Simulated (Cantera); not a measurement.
Cantera run:

```python
import numpy as np
import cantera as ct

gas_names = """
    Electron C C+ C- CCL CCL2 CCL3 CCL4 C2 C2+ C2- C2CL2 C2CL4 C2CL6 C3 C4 C5 CL CL+ CL- CL2
""".split()
cond_names = """
    C(gr)
""".split()


def load(file, names, dense=False):
    # The tables refer to 1 bar. Condensed volumes are neglected.
    table = {s.name: s for s in ct.Species.list_from_file(file)}
    out = []
    for n in names:
        d = dict(table[n].input_data)
        d["thermo"] = dict(d["thermo"], **{"reference-pressure": 1e5})
        if dense:
            d["equation-of-state"] = {"model": "constant-volume", "density": "1e6 g/cm^3"}
        out.append(ct.Species.from_dict(d))
    return out


gas = ct.Solution(thermo="ideal-gas", species=load("nasa_gas.yaml", gas_names))
cond = {s.name: ct.Solution(thermo="fixed-stoichiometry", species=[s], name=s.name)
        for s in load("nasa_condensed.yaml", cond_names, dense=True)}
atoms = {
    'CCl4': {'C': 1, 'CL': 4},
}
top_T = {'C(gr)': 4500}  # K; cautious upper limits of use, not melting points


def equilibrate(T, P, feed):
    n = {}
    for name, mol in feed.items():
        for a, k in atoms[name].items():
            n[a] = n.get(a, 0.0) + k * mol
    gas.TPX = T, P, n
    mass = sum(n.values()) * gas.mean_molecular_weight
    gas.equilibrate("TP")
    valid = [c for c in cond.values() if c.min_temp <= T <= top_T.get(c.name, c.max_temp)]
    mix = ct.Mixture([(gas, mass / gas.mean_molecular_weight)] + [(c, 0.0) for c in valid])
    mix.T, mix.P = T, P
    mix.equilibrate("TP", solver="vcs", rtol=1e-11, max_steps=5000)
    return mix


results = []
feed = {'CCl4': 1}  # mol
P = 15  # Pa
for T in [2500, 3000, 3500, 4000, 4500, 5000]:
    mix = equilibrate(T, P, feed)
    results.append((T, P, feed, dict(zip(mix.species_names, mix.species_moles))))

top = {s: max(r[3][s] / sum(r[3][g] for g in gas_names) for r in results) for s in gas_names}
cols = sorted((s for s in top if top[s] > 1e-06), key=lambda s: -top[s])[:7]
seen = [c for c in cond_names if any(r[3].get(c, 0) > 1e-12 for r in results)]
print("log10 of partial pressures in bar; condensed amounts in mol")
print(f"{'T/K':>10s}" + "".join(f"{s[:9]:>10s}" for s in cols + seen))
for T, P, feed, n in results:
    ng = sum(n[g] for g in gas_names)
    print(f"{T:10.4g}" + "".join(f"{np.log10(max(n[s] / ng * P / 1e5, 1e-99)):10.3f}" for s in cols)
          + "".join(f"{n.get(c, 0):10.4g}" for c in seen))
```

It prints:

```
log10 of partial pressures in bar; condensed amounts in mol
       T/K        CL         C        C3        C2  Electron        C+       CL+     C(gr)
      2500    -3.826    -6.779    -6.304    -7.339   -13.837   -13.504   -13.650    0.9529
      3000    -3.886    -4.889    -5.289    -5.688   -10.746   -10.725   -12.244         0
      3500    -3.920    -4.532    -7.550    -6.495    -9.117    -9.128   -10.623         0
      4000    -3.921    -4.524   -10.027    -7.621    -8.020    -8.047    -9.239         0
      4500    -3.921    -4.524   -11.978    -8.511    -7.160    -7.207    -8.153         0
      5000    -3.922    -4.528   -13.550    -9.232    -6.463    -6.535    -7.281         0
```

Method: chemical equilibrium by Gibbs-energy minimisation in Cantera with the NASA 1993 tables (ideal gas, pure condensed phases). The tables' values for CCl are old estimates; treat these amounts as uncertain.
